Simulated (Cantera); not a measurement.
A freely propagating, adiabatic, planar premixed flame of C₂H₄ : O₂ : N₂ = 1 : 2.14 : 8.06 (molar parts), unburnt at 375 K and 1.00 bar; mixture-averaged transport, grid criteria slope 0.08 and curve 0.16, no radiation.

Cantera simulation using GRI-Mech 3.0 (53 species, 325 reactions); the numbers are that mechanism's predictions, not measurements. GRI-Mech 3.0 was tuned for natural gas; its chemistry of ethylene as a main component is partial and can be far from experiment. Burning velocities carry a grid error of a few per cent, more on coarse grids.

Task: What does this change do: inlet temperature 375 to 450 K?

Result: 
```
quantity                    before     after
------------------------  --------  --------
laminar burning velocity  117 cm/s  156 cm/s
thermal thickness         0.236 mm  0.231 mm
peak x(C₂H)                1.70e-5   2.06e-5
peak x(C₂H₂)               0.00643   0.00675
peak x(CH₂O)               0.00230   0.00236
peak x(HO₂)               0.000820  0.000865
```
